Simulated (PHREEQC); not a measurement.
Part of a PHREEQC output (ion-association model, phreeqc.dat) (species under 1e-09 mol/kgw left out):

```
Initial solution 1.

-----------------------------Solution composition------------------------------

	Elements           Molality       Moles

	C(4)              5.062e-06   5.062e-06  Equilibrium with CO2(g)
	F                 5.900e-03   5.900e-03
	Na                1.380e-02   1.380e-02
	S(6)              7.900e-03   7.900e-03

----------------------------Description of solution----------------------------

                                       pH  =   2.920      Charge balance
                                       pe  =   4.000
    Specific Conductance (µS/cm,  79°C)  = 4801
                        Density (g/cm³)  =   0.97335
                               Volume (L)  =   1.02861
                        Activity of water  =   1.000
                 Ionic strength (mol/kgw)  =   2.075e-02
                       Mass of water (kg)  =   1.000e+00
                 Total alkalinity (eq/kg)  =  -7.900e-03
                       Total CO2 (mol/kg)  =   5.062e-06
                       Temperature (°C)  =  79.00
                  Electrical balance (eq)  =  -8.726e-16
 Percent error, 100*(Cat-|An|)/(Cat+|An|)  =  -0.00
                               Iterations  =   8
                                  Total H  = 1.110203e+02
                                  Total O  = 5.553783e+01

----------------------------Distribution of species----------------------------

                                               Log       Log       Log    mole V
   Species          Molality    Activity  Molality  Activity     Gamma  cm³/mol

   H+              1.370e-03   1.201e-03    -2.863    -2.920    -0.057      0.00
   H2O             5.551e+01   9.995e-01     1.744    -0.000     0.000     18.53
C(4)          5.062e-06
   CO2             5.060e-06   5.084e-06    -5.296    -5.294     0.002     37.33
   HCO3-           2.273e-09   1.957e-09    -8.643    -8.708    -0.065     25.74
F             5.900e-03
   HF              4.771e-03   4.794e-03    -2.321    -2.319     0.002     13.88
   F-              1.079e-03   9.180e-04    -2.967    -3.037    -0.070     -2.45
   HF2-            2.213e-05   1.891e-05    -4.655    -4.723    -0.068     22.47
   NaF             6.089e-06   6.118e-06    -5.215    -5.213     0.002      8.43
Na            1.380e-02
   Na+             1.351e-02   1.158e-02    -1.869    -1.936    -0.067      0.23
   NaSO4-          2.876e-04   2.476e-04    -3.541    -3.606    -0.065     10.32
   NaF             6.089e-06   6.118e-06    -5.215    -5.213     0.002      8.43
S(6)          7.900e-03
   SO4-2           5.875e-03   3.193e-03    -2.231    -2.496    -0.265     15.75
   HSO4-           1.737e-03   1.485e-03    -2.760    -2.828    -0.068     41.46
   NaSO4-          2.876e-04   2.476e-04    -3.541    -3.606    -0.065     10.32

------------------------------Saturation indices-------------------------------

  Phase               SI** log IAP   log K(352 K,   1 atm)

  CO2(g)           -3.40     -5.29   -1.89  CO2	 Pressure   0.0 atm, phi 1.000
  H2(g)           -14.06    -17.19   -3.13  H2
  H2O(g)           -0.35     -0.00    0.35  H2O
  O2(g)           -40.14    -43.25   -3.10  O2

**For a gas, SI = log10(fugacity). Fugacity = pressure * phi / 1 atm.
  For ideal gases, phi = 1.
```

Q: What share of the F does its main species hold, and what mean charge does dissolved F carry?

A: HF holds 81 % of the F; over all its species the charge per F is -0.19.

This is a speciation only: nothing precipitates in the calculation. Away from 25 °C the constants follow the database's enthalpies or fits; those with neither stay at their 25 °C values. Rows of some solids may be left out of the saturation table. The pe isn't typed and stays at its default of 4, so the indices of metals, sulfur and redox gases mean little. Solids whose constants lack an enthalpy keep their 25 °C log K in the table.
